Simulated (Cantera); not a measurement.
A perfectly stirred reactor is fed with 2.56 % CH4, 3.33 % H2, 9.72 % O2, 84.4 % N2, equivalence ratio 0.70, at 1.00 bar; it is adiabatic with a 350 K inlet, and is followed from long to short residence time, starting on the burning branch (τ in s: 0.064, 0.031, 0.014, 0.0068, 0.0032, 0.0015, 0.00073, 0.00034, 0.00016, 7.7e-05, 3.7e-05, 1.7e-05).

Computed with Cantera and GRI-Mech 3.0 (53 species, 325 reactions).

x: mole fraction; the columns are a selection and need not sum to one.

```json
[
 {"τ (s)": "0.064", "T (K)": "1229", "x CH4": "0.000114", "x H2": "0.000339", "x O2": "0.0306", "x CH2O": "7.07e-6", "x CO2": "0.0249", "x CO": "0.000993", "x H2O2": "6.09e-7"},
 {"τ (s)": "0.031", "T (K)": "1218", "x CH4": "(withheld)", "x H2": "(withheld)", "x O2": "0.0313", "x CH2O": "(withheld)", "x CO2": "0.0240", "x CO": "(withheld)", "x H2O2": "(withheld)"},
 {"τ (s)": "0.014", "T (K)": "350", "x CH4": "0.0256", "x H2": "0.0333", "x O2": "0.0972", "x CH2O": "<1e-12", "x CO2": "<1e-12", "x CO": "<1e-12", "x H2O2": "<1e-12"},
 {"τ (s)": "0.0068", "T (K)": "350", "x CH4": "0.0256", "x H2": "0.0333", "x O2": "0.0972", "x CH2O": "<1e-12", "x CO2": "<1e-12", "x CO": "<1e-12", "x H2O2": "<1e-12"},
 {"τ (s)": "0.0032", "T (K)": "350", "x CH4": "0.0256", "x H2": "0.0333", "x O2": "0.0972", "x CH2O": "<1e-12", "x CO2": "<1e-12", "x CO": "<1e-12", "x H2O2": "<1e-12"},
 {"τ (s)": "0.0015", "T (K)": "350", "x CH4": "0.0256", "x H2": "0.0333", "x O2": "0.0972", "x CH2O": "<1e-12", "x CO2": "<1e-12", "x CO": "<1e-12", "x H2O2": "<1e-12"},
 {"τ (s)": "0.00073", "T (K)": "350", "x CH4": "0.0256", "x H2": "0.0333", "x O2": "0.0972", "x CH2O": "<1e-12", "x CO2": "<1e-12", "x CO": "<1e-12", "x H2O2": "<1e-12"},
 {"τ (s)": "0.00034", "T (K)": "350", "x CH4": "0.0256", "x H2": "0.0333", "x O2": "0.0972", "x CH2O": "<1e-12", "x CO2": "<1e-12", "x CO": "<1e-12", "x H2O2": "<1e-12"},
 {"τ (s)": "0.00016", "T (K)": "350", "x CH4": "0.0256", "x H2": "0.0333", "x O2": "0.0972", "x CH2O": "<1e-12", "x CO2": "<1e-12", "x CO": "<1e-12", "x H2O2": "<1e-12"},
 {"τ (s)": "7.7e-5", "T (K)": "350", "x CH4": "0.0256", "x H2": "0.0333", "x O2": "0.0972", "x CH2O": "<1e-12", "x CO2": "<1e-12", "x CO": "<1e-12", "x H2O2": "<1e-12"},
 {"τ (s)": "3.7e-5", "T (K)": "350", "x CH4": "0.0256", "x H2": "0.0333", "x O2": "0.0972", "x CH2O": "<1e-12", "x CO2": "<1e-12", "x CO": "<1e-12", "x H2O2": "<1e-12"},
 {"τ (s)": "1.7e-5", "T (K)": "350", "x CH4": "0.0256", "x H2": "0.0333", "x O2": "0.0972", "x CH2O": "<1e-12", "x CO2": "<1e-12", "x CO": "<1e-12", "x H2O2": "<1e-12"}
]
```

Problem. What belongs in the gaps?

Solution. 
- 0.031, x CH4: 0.000205
- 0.031, x H2: 0.000612
- 0.031, x CH2O: 1.22e-5
- 0.031, x CO: 0.00178
- 0.031, x H2O2: 8.58e-7
